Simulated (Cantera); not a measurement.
Cantera run, input and output.

```python
import numpy as np
import cantera as ct

gas = ct.Solution("gri30.yaml")
gas.TPX = 1625, 13332, {'CH4': 1, 'CO2': 4.8}
reactor = ct.IdealGasConstPressureReactor(gas, energy="off", clone=False)
net = ct.ReactorNet([reactor])
net.rtol, net.atol = 1e-08, 1e-18
show = ['CH4', 'CO2', 'H', 'CH2CO', 'CH2O', 'H2O2', 'C2H6']
times = np.geomspace(0.0002, 200, 12)

steps = ct.SolutionArray(gas, extra=["t"])
rows = []
print(f"{'t/s':>10s}{'T/K':>9s}{'P/Pa':>11s}" + "".join(f"{s:>11s}" for s in show))
for t in times:
    while net.time < t:
        t_next = net.step()
        steps.append(gas.state, t=t_next)
    rows.append([np.interp(t, steps.t, y) for y in (steps.T, steps.P, *steps(*show).X.T)])
    print(f"{t:10.3e}{rows[-1][0]:9.1f}{rows[-1][1]:11.4g}" + "".join(f"{x:11.3e}" for x in rows[-1][2:]))
rate = np.gradient(steps.T, steps.t)
print("integrator steps:", len(steps.t))
if steps.T.max() > steps.T[0] + 200:
    print(f"time of steepest temperature rise: {steps.t[rate.argmax()]:.4e} s")
gas.TPX = 1625, 13332, {'CH4': 1, 'CO2': 4.8}
gas.equilibrate("TP")
print(f"equilibrium (TP): T = {gas.T:.1f} K  " + "  ".join(f"{s} {gas[s].X[0]:.3e}" for s in show))
```

Output:

```
       t/s      T/K       P/Pa        CH4        CO2          H      CH2CO       CH2O       H2O2       C2H6
 2.000e-04   1625.0  1.333e+04  1.724e-01  8.276e-01  2.209e-07  7.299e-14  8.584e-09  2.774e-16  1.281e-07
 7.022e-04   1625.0  1.333e+04  1.722e-01  8.275e-01  2.789e-07  3.284e-12  2.794e-07  2.724e-16  4.252e-06
 2.466e-03   1625.0  1.333e+04  1.713e-01  8.272e-01  7.816e-07  2.072e-10  7.077e-06  4.238e-16  7.064e-05
 8.658e-03   1625.0  1.333e+04  1.642e-01  8.234e-01  4.171e-06  3.070e-08  4.652e-05  3.311e-15  3.367e-04
 3.040e-02   1625.0  1.333e+04  1.330e-01  7.928e-01  1.328e-05  3.168e-06  4.564e-05  3.155e-14  2.383e-04
 1.067e-01   1625.0  1.333e+04  8.109e-02  6.994e-01  1.963e-05  2.537e-05  3.378e-05  1.642e-13  9.174e-05
 3.748e-01   1625.0  1.333e+04  2.296e-02  5.342e-01  1.995e-05  9.116e-05  3.306e-05  1.035e-12  2.012e-05
 1.316e+00   1625.0  1.333e+04  5.728e-03  4.125e-01  3.791e-05  6.319e-05  1.054e-05  2.074e-12  2.290e-06
 4.620e+00   1625.0  1.333e+04  2.605e-03  3.316e-01  4.269e-05  8.477e-06  1.864e-06  1.090e-12  2.644e-07
 1.622e+01   1625.0  1.333e+04  4.340e-05  3.104e-01  4.402e-05  3.062e-08  2.320e-08  9.226e-13  6.287e-11
 5.696e+01   1625.0  1.333e+04  2.220e-11  3.103e-01  5.486e-05  5.768e-15  1.962e-09  1.426e-12  3.382e-23
 2.000e+02   1625.0  1.333e+04  2.220e-11  3.103e-01  5.486e-05  5.768e-15  1.962e-09  1.426e-12  3.374e-23
integrator steps: 2108
equilibrium (TP): T = 1625.0 K  CH4 2.355e-11  CO2 3.103e-01  H 5.486e-05  CH2CO 6.083e-15  CH2O 1.962e-09  H2O2 1.426e-12  C2H6 3.727e-23
```

Computed with Cantera and GRI-Mech 3.0 (53 species, 325 reactions).
